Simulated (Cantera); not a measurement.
Feed: 1 mol SiC, 0.16 mol CO2, 960 mol N2, held at 75.0 Torr.

These are equilibrium values from Cantera (NASA tables, ideal gas, pure condensed phases), not measurements of a reactor. Candidate condensed phases: C, Si, SiC, SiO2, Si2N2O, Si3N4; 34 gas species. N2 is the only nitrogen source here; it is nearly inert below about 1500 K, so the nitride shown seldom forms there in practice. Mutual solubility and eutectic melting of coexisting phases are not modelled. Equilibrium is a limit: real reactors are often held back by kinetics, nucleation or transport.

Task: Which condensed phases are stable at each of these points (T (K)): 1300, 1400, 1500, 1600, 1700, 1800, 1900, 2000, 2100, 2200?

Result: 
```csv
T (K),condensed phases,Si condensed (%)
1300,C(graphite) + Si2N2O(s) + Si3N4(s),100.0
1400,C(graphite) + Si2N2O(s) + Si3N4(s),100.0
1500,C(graphite) + Si3N4(s),99.9
1600,SiC(s) + Si3N4(s),99.6
1700,SiC(s) + Si3N4(s),97.8
1800,SiC(s),91.7
1900,SiC(s),90.4
2000,SiC(s),87.0
2100,SiC(s),82.4
2200,C(graphite) + SiC(s),50.8
```

From 1300 K to 1400 K the condensed part is C(graphite) + Si2N2O(s) + Si3N4(s). At 1500 K the condensed part is C(graphite) + Si3N4(s). From 1600 K to 1700 K the condensed part is SiC(s) + Si3N4(s). From 1800 K to 2100 K the condensed part is SiC(s). At 2200 K the condensed part is C(graphite) + SiC(s).
